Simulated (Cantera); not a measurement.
An adiabatic, constant-pressure homogeneous reactor starts with 2.88 % C2H4, 9.93 % O2, 87.2 % N2, equivalence ratio 0.87, at 1175 K and 101000 Pa.

Cantera simulation using GRI-Mech 3.0 (53 species, 325 reactions); the numbers are that mechanism's predictions, not measurements. GRI-Mech 3.0 was tuned for natural gas; its chemistry of ethylene as a main component is partial and can be far from experiment.

Task: Predict: time of steepest temperature rise; temperature at 10.0 s; equilibrium temperature; x(O2) at 10.0 s; x(H) at 10.0 s; x(NO) at 10.0 s; x(CO2) at 10.0 s.

Result: 
```
Quantity                                                             Value
---------------------------------  ---------------------------------------
time of steepest temperature rise                                 0.942 ms
temperature at 10.0 s                                               2160 K
equilibrium temperature                                             2160 K
x(O2) at 10.0 s                      0.0123 (gas-phase equilibrium 0.0123)
x(H) at 10.0 s                     9.45e-5 (gas-phase equilibrium 9.45e-5)
x(NO) at 10.0 s                    0.00294 (gas-phase equilibrium 0.00294)
x(CO2) at 10.0 s                     0.0552 (gas-phase equilibrium 0.0552)
```
